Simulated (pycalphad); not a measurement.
## Phase fractions of Al-3.95Si-1.67C (at.%)

Computed with pycalphad from the COST 507 light-alloy database (1999), at 1 atm. These are 1990s assessments: newer ones move some temperatures and phases. Phase fractions are per mole of atoms.

```json
[
 {"T (K)": "1850", "liquid": "0.973", "AL4C3": "0.027", "AL8SIC7": "-", "fcc": "-", "AL4SIC4": "-", "diamond (Si)": "-"},
 {"T (K)": "1800", "liquid": "0.968", "AL4C3": "0.032", "AL8SIC7": "-", "fcc": "-", "AL4SIC4": "-", "diamond (Si)": "-"},
 {"T (K)": "1750", "liquid": "0.966", "AL4C3": "0.034", "AL8SIC7": "-", "fcc": "-", "AL4SIC4": "-", "diamond (Si)": "-"},
 {"T (K)": "1700", "liquid": "0.964", "AL4C3": "0.036", "AL8SIC7": "-", "fcc": "-", "AL4SIC4": "-", "diamond (Si)": "-"},
 {"T (K)": "1650", "liquid": "0.963", "AL4C3": "0.037", "AL8SIC7": "-", "fcc": "-", "AL4SIC4": "-", "diamond (Si)": "-"},
 {"T (K)": "1600", "liquid": "0.962", "AL4C3": "0.038", "AL8SIC7": "-", "fcc": "-", "AL4SIC4": "-", "diamond (Si)": "-"},
 {"T (K)": "1550", "liquid": "0.962", "AL4C3": "0.038", "AL8SIC7": "-", "fcc": "-", "AL4SIC4": "-", "diamond (Si)": "-"},
 {"T (K)": "1500", "liquid": "0.961", "AL4C3": "0.039", "AL8SIC7": "-", "fcc": "-", "AL4SIC4": "-", "diamond (Si)": "-"},
 {"T (K)": "1450", "liquid": "0.961", "AL4C3": "0.039", "AL8SIC7": "-", "fcc": "-", "AL4SIC4": "-", "diamond (Si)": "-"},
 {"T (K)": "1400", "liquid": "0.961", "AL4C3": "0.039", "AL8SIC7": "-", "fcc": "-", "AL4SIC4": "-", "diamond (Si)": "-"},
 {"T (K)": "1350", "liquid": "0.961", "AL4C3": "0.039", "AL8SIC7": "-", "fcc": "-", "AL4SIC4": "-", "diamond (Si)": "-"},
 {"T (K)": "1300", "liquid": "0.961", "AL4C3": "0.039", "AL8SIC7": "-", "fcc": "-", "AL4SIC4": "-", "diamond (Si)": "-"},
 {"T (K)": "1250", "liquid": "0.961", "AL4C3": "0.039", "AL8SIC7": "-", "fcc": "-", "AL4SIC4": "-", "diamond (Si)": "-"},
 {"T (K)": "1200", "liquid": "0.962", "AL4C3": "-", "AL8SIC7": "0.038", "fcc": "-", "AL4SIC4": "-", "diamond (Si)": "-"},
 {"T (K)": "1150", "liquid": "0.962", "AL4C3": "-", "AL8SIC7": "0.038", "fcc": "-", "AL4SIC4": "-", "diamond (Si)": "-"},
 {"T (K)": "1100", "liquid": "0.962", "AL4C3": "-", "AL8SIC7": "0.038", "fcc": "-", "AL4SIC4": "-", "diamond (Si)": "-"},
 {"T (K)": "1050", "liquid": "0.962", "AL4C3": "-", "AL8SIC7": "0.038", "fcc": "-", "AL4SIC4": "-", "diamond (Si)": "-"},
 {"T (K)": "1000", "liquid": "0.962", "AL4C3": "-", "AL8SIC7": "0.038", "fcc": "-", "AL4SIC4": "-", "diamond (Si)": "-"},
 {"T (K)": "950", "liquid": "0.962", "AL4C3": "-", "AL8SIC7": "0.038", "fcc": "-", "AL4SIC4": "-", "diamond (Si)": "-"},
 {"T (K)": "900", "liquid": "0.678", "AL4C3": "-", "AL8SIC7": "0.038", "fcc": "0.284", "AL4SIC4": "-", "diamond (Si)": "-"},
 {"T (K)": "850", "liquid": "-", "AL4C3": "-", "AL8SIC7": "-", "fcc": "0.941", "AL4SIC4": "0.038", "diamond (Si)": "0.021"},
 {"T (K)": "800", "liquid": "-", "AL4C3": "-", "AL8SIC7": "-", "fcc": "0.936", "AL4SIC4": "0.038", "diamond (Si)": "0.026"},
 {"T (K)": "750", "liquid": "-", "AL4C3": "-", "AL8SIC7": "-", "fcc": "0.933", "AL4SIC4": "0.038", "diamond (Si)": "0.030"},
 {"T (K)": "700", "liquid": "-", "AL4C3": "-", "AL8SIC7": "-", "fcc": "0.930", "AL4SIC4": "0.038", "diamond (Si)": "0.032"},
 {"T (K)": "650", "liquid": "-", "AL4C3": "-", "AL8SIC7": "0.038", "fcc": "0.926", "AL4SIC4": "-", "diamond (Si)": "0.035"},
 {"T (K)": "600", "liquid": "-", "AL4C3": "-", "AL8SIC7": "0.038", "fcc": "0.926", "AL4SIC4": "-", "diamond (Si)": "0.036"},
 {"T (K)": "550", "liquid": "-", "AL4C3": "-", "AL8SIC7": "0.038", "fcc": "0.925", "AL4SIC4": "-", "diamond (Si)": "0.037"},
 {"T (K)": "500", "liquid": "-", "AL4C3": "-", "AL8SIC7": "0.038", "fcc": "0.925", "AL4SIC4": "-", "diamond (Si)": "0.037"}
]
```

Database names, with the compositions (at.%) that they take in these runs: AL4C3: Al 57 C 43; AL8SIC7: Al 50 C 44 Si 6; AL4SIC4: Al 44 C 44 Si 11.
